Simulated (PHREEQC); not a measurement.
Part of a PHREEQC output (ion-association model, wateq4f.dat) (species under 1e-09 mol/kgw left out):

```
Initial solution 1.

-----------------------------Solution composition------------------------------

	Elements           Molality       Moles

	Al                1.900e-04   1.900e-04
	Cl                5.700e-04   5.700e-04
	F                 2.800e-04   2.800e-04
	Na                2.800e-04   2.800e-04
	S(6)              1.500e-02   1.500e-02
	Zn                1.500e-02   1.500e-02

----------------------------Description of solution----------------------------

                                       pH  =   4.738      Charge balance
                                       pe  =   4.000
                        Activity of water  =   1.000
                 Ionic strength (mol/kgw)  =   3.665e-02
                       Mass of water (kg)  =   1.000e+00
                 Total alkalinity (eq/kg)  =   1.582e-15
                       Temperature (°C)  =  65.00
                  Electrical balance (eq)  =   1.122e-15
 Percent error, 100*(Cat-|An|)/(Cat+|An|)  =   0.00
                               Iterations  =  11
                                  Total H  = 1.110125e+02
                                  Total O  = 5.556626e+01

----------------------------Distribution of species----------------------------

                                               Log       Log       Log    mole V
   Species          Molality    Activity  Molality  Activity     Gamma  cm³/mol

   H+              2.131e-05   1.827e-05    -4.671    -4.738    -0.067      0.00
   OH-             8.034e-09   6.586e-09    -8.095    -8.181    -0.086     (0)
   H2O             5.551e+01   9.996e-01     1.744    -0.000     0.000     18.37
Al            1.900e-04
   AlF2+           1.015e-04   8.473e-05    -3.994    -4.072    -0.078     (0)
   AlF+2           4.947e-05   2.402e-05    -4.306    -4.619    -0.314     (0)
   Al(OH)2+        1.623e-05   1.355e-05    -4.790    -4.868    -0.078     (0)
   AlSO4+          8.300e-06   6.872e-06    -5.081    -5.163    -0.082     (0)
   AlF3            6.422e-06   6.476e-06    -5.192    -5.189     0.004     (0)
   AlOH+2          4.109e-06   1.995e-06    -5.386    -5.700    -0.314     (0)
   Al+3            1.329e-06   3.318e-07    -5.876    -6.479    -0.603     (0)
   Al(SO4)2-       1.282e-06   1.061e-06    -5.892    -5.974    -0.082     (0)
   Al(OH)3         1.017e-06   1.025e-06    -5.993    -5.989     0.004     (0)
   Al(OH)4-        3.228e-07   2.673e-07    -6.491    -6.573    -0.082     (0)
   AlF4-           1.839e-08   1.522e-08    -7.735    -7.817    -0.082     (0)
Cl            5.700e-04
   Cl-             5.394e-04   4.428e-04    -3.268    -3.354    -0.086     (0)
   ZnCl+           3.057e-05   2.519e-05    -4.515    -4.599    -0.084     (0)
   ZnCl2           1.334e-08   1.346e-08    -7.875    -7.871     0.004     (0)
   ZnOHCl          3.550e-09   3.580e-09    -8.450    -8.446     0.004     (0)
F             2.800e-04
   AlF2+           1.015e-04   8.473e-05    -3.994    -4.072    -0.078     (0)
   AlF+2           4.947e-05   2.402e-05    -4.306    -4.619    -0.314     (0)
   F-              7.145e-06   5.858e-06    -5.146    -5.232    -0.086     (0)
   AlF3            6.422e-06   6.476e-06    -5.192    -5.189     0.004     (0)
   ZnF+            6.956e-07   5.751e-07    -6.158    -6.240    -0.083     (0)
   HF              3.446e-07   3.475e-07    -6.463    -6.459     0.004     (0)
   AlF4-           1.839e-08   1.522e-08    -7.735    -7.817    -0.082     (0)
Na            2.800e-04
   Na+             2.730e-04   2.263e-04    -3.564    -3.645    -0.081     (0)
   NaSO4-          7.046e-06   5.882e-06    -5.152    -5.230    -0.078     (0)
S(6)          1.500e-02
   SO4-2           8.690e-03   4.146e-03    -2.061    -2.382    -0.321     (0)
   ZnSO4           5.642e-03   5.690e-03    -2.249    -2.245     0.004     (0)
   Zn(SO4)2-2      3.128e-04   1.462e-04    -3.505    -3.835    -0.330     (0)
   HSO4-           2.396e-05   1.984e-05    -4.620    -4.702    -0.082     (0)
   AlSO4+          8.300e-06   6.872e-06    -5.081    -5.163    -0.082     (0)
   NaSO4-          7.046e-06   5.882e-06    -5.152    -5.230    -0.078     (0)
   Al(SO4)2-       1.282e-06   1.061e-06    -5.892    -5.974    -0.082     (0)
Zn            1.500e-02
   Zn+2            9.009e-03   4.462e-03    -2.045    -2.350    -0.305     (0)
   ZnSO4           5.642e-03   5.690e-03    -2.249    -2.245     0.004     (0)
   Zn(SO4)2-2      3.128e-04   1.462e-04    -3.505    -3.835    -0.330     (0)
   ZnCl+           3.057e-05   2.519e-05    -4.515    -4.599    -0.084     (0)
   ZnOH+           4.701e-06   3.887e-06    -5.328    -5.410    -0.083     (0)
   ZnF+            6.956e-07   5.751e-07    -6.158    -6.240    -0.083     (0)
   ZnCl2           1.334e-08   1.346e-08    -7.875    -7.871     0.004     (0)
   ZnOHCl          3.550e-09   3.580e-09    -8.450    -8.446     0.004     (0)

------------------------------Saturation indices-------------------------------

  Phase               SI** log IAP   log K(338 K,   1 atm)

  Al(OH)3(a)       -0.77      7.74    8.50  Al(OH)3
  Basaluminite     -3.62     19.08   22.70  Al4(OH)10SO4
  Bianchite        -2.96     -4.73   -1.78  ZnSO4:6H2O
  Boehmite          1.60      7.74    6.14  AlOOH
  Diaspore          3.00      7.74    4.74  AlOOH
  Gibbsite          1.60      7.74    6.13  Al(OH)3
  Goslarite        -3.06     -4.73   -1.67  ZnSO4:7H2O
  H2(g)           -17.48    -20.78   -3.30  H2
  H2O(g)           -0.60     -0.00    0.60  H2O
  Halite           -8.66     -7.00    1.66  NaCl
  Jurbanite        -0.89     -4.12   -3.23  AlOHSO4
  Mirabilite      -10.21     -9.67    0.53  Na2SO4:10H2O
  O2(g)           -36.36    -39.44   -3.08  O2
  Thenardite       -9.44     -9.67   -0.23  Na2SO4
  Zincite(c)       -2.12      7.13    9.24  ZnO
  Zincosite        -6.08     -4.73    1.35  ZnSO4
  Zn(OH)2-a        -5.32      7.13   12.45  Zn(OH)2
  Zn(OH)2-b        -4.62      7.13   11.75  Zn(OH)2
  Zn(OH)2-c        -5.07      7.13   12.20  Zn(OH)2
  Zn(OH)2-e        -4.37      7.13   11.50  Zn(OH)2
  Zn(OH)2-g        -4.58      7.13   11.71  Zn(OH)2
  Zn2(OH)2SO4      -5.11      2.39    7.50  Zn2(OH)2SO4
  Zn2(OH)3Cl       -9.04      6.16   15.20  Zn2(OH)3Cl
  Zn3O(SO4)2      -15.98     -2.34   13.64  ZnO:2ZnSO4
  Zn4(OH)6SO4     -11.76     16.64   28.40  Zn4(OH)6SO4
  Zn5(OH)8Cl2     -19.05     19.45   38.50  Zn5(OH)8Cl2
  ZnCl2           -14.57     -9.06    5.51  ZnCl2
  ZnF2            -10.16    -12.81   -2.65  ZnF2
  ZnMetal         -32.92    -10.35   22.57  Zn
  ZnO(a)           -4.18      7.13   11.31  ZnO
  ZnSO4:H2O        -3.24     -4.73   -1.49  ZnSO4:H2O

**For a gas, SI = log10(fugacity). Fugacity = pressure * phi / 1 atm.
  For ideal gases, phi = 1.
```

### Question
What share of the Zn does its main species hold, and what mean charge does dissolved Zn carry?

### Answer
Zn+2 holds 60 % of the Zn; over all its species the charge per Zn is 1.16.

No solid was allowed to form. The solution is supersaturated, for example in Boehmite (slow to form), Gibbsite (slow to form), so a real one may precipitate; this is no full list. Species that the database lacks are ignored. Away from 25 °C the constants follow the database's enthalpies or fits; those with neither stay at their 25 °C values. Fluoro complexes past AlF4- and FeF3 are missing from the database. Rows of some solids may be left out of the saturation table. The pe isn't typed and stays at its default of 4, so the indices of metals, sulfur and redox gases mean little. Solids whose constants lack an enthalpy keep their 25 °C log K in the table.
